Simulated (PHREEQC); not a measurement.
PHREEQC input (ion-association model, wateq4f.dat):

```
SOLUTION 1
  temp 25
  units mol/kgw
  pH 7 charge
  N(5) 0.175
  Ag 0.16
  K 0.015
  S(6) 0.0042
  Na 0.0084
END
```

Output (species under 1e-12 mol/kgw left out):

```
Initial solution 1.

-----------------------------Solution composition------------------------------

	Elements           Molality       Moles

	Ag                1.600e-01   1.600e-01
	K                 1.500e-02   1.500e-02
	N(5)              1.750e-01   1.750e-01
	Na                8.400e-03   8.400e-03
	S(6)              4.200e-03   4.200e-03

----------------------------Description of solution----------------------------

                                       pH  =   6.518      Charge balance
                                       pe  =   4.000
                        Activity of water  =   0.994
                 Ionic strength (mol/kgw)  =   1.769e-01
                       Mass of water (kg)  =   1.000e+00
                 Total alkalinity (eq/kg)  =   2.975e-17
                       Temperature (°C)  =  25.00
                  Electrical balance (eq)  =   1.545e-15
 Percent error, 100*(Cat-|An|)/(Cat+|An|)  =   0.00
                               Iterations  =   4
                                  Total H  = 1.110124e+02
                                  Total O  = 5.604802e+01

----------------------------Distribution of species----------------------------

                                               Log       Log       Log    mole V
   Species          Molality    Activity  Molality  Activity     Gamma  cm³/mol

   H+              3.778e-07   3.031e-07    -6.423    -6.518    -0.096      0.00
   OH-             4.580e-08   3.283e-08    -7.339    -7.484    -0.145     (0)
   H2O             5.551e+01   9.940e-01     1.744    -0.003     0.000     18.07
Ag            1.600e-01
   Ag+             1.514e-01   1.138e-01    -0.820    -0.944    -0.124     (0)
   AgNO3           6.654e-03   6.930e-03    -2.177    -2.159     0.018     (0)
   AgSO4-          1.948e-03   1.465e-03    -2.710    -2.834    -0.124     (0)
   AgOH            3.583e-07   3.732e-07    -6.446    -6.428     0.018     (0)
   Ag(OH)2-        1.628e-12   1.224e-12   -11.788   -11.912    -0.124     (0)
K             1.500e-02
   K+              1.493e-02   1.077e-02    -1.826    -1.968    -0.142     (0)
   KSO4-           6.627e-05   4.994e-05    -4.179    -4.302    -0.123     (0)
N(5)          1.750e-01
   NO3-            1.683e-01   1.187e-01    -0.774    -0.925    -0.152     (0)
   AgNO3           6.654e-03   6.930e-03    -2.177    -2.159     0.018     (0)
Na            8.400e-03
   Na+             8.372e-03   6.280e-03    -2.077    -2.202    -0.125     (0)
   NaSO4-          2.756e-05   2.077e-05    -4.560    -4.683    -0.123     (0)
S(6)          4.200e-03
   SO4-2           2.158e-03   6.600e-04    -2.666    -3.180    -0.515     (0)
   AgSO4-          1.948e-03   1.465e-03    -2.710    -2.834    -0.124     (0)
   KSO4-           6.627e-05   4.994e-05    -4.179    -4.302    -0.123     (0)
   NaSO4-          2.756e-05   2.077e-05    -4.560    -4.683    -0.123     (0)
   HSO4-           2.637e-08   1.945e-08    -7.579    -7.711    -0.132     (0)

------------------------------Saturation indices-------------------------------

  Phase               SI** log IAP   log K(298 K,   1 atm)

  Ag2O             -1.43     11.15   12.58  Ag2O
  AgMetal           8.57     -4.94  -13.51  Ag
  H2(g)           -21.04    -24.19   -3.15  H2
  H2O(g)           -1.51     -0.00    1.51  H2O
  Mirabilite       -6.50     -7.61   -1.11  Na2SO4:10H2O
  O2(g)           -41.12    -44.01   -2.89  O2
  Thenardite       -7.41     -7.58   -0.18  Na2SO4

**For a gas, SI = log10(fugacity). Fugacity = pressure * phi / 1 atm.
  For ideal gases, phi = 1.
```

This is a speciation only: nothing precipitates in the calculation. Complexes and solids missing from the database can't appear. Rows of some solids may be left out of the saturation table. The pe isn't typed and stays at its default of 4, so the indices of metals, sulfur and redox gases mean little.
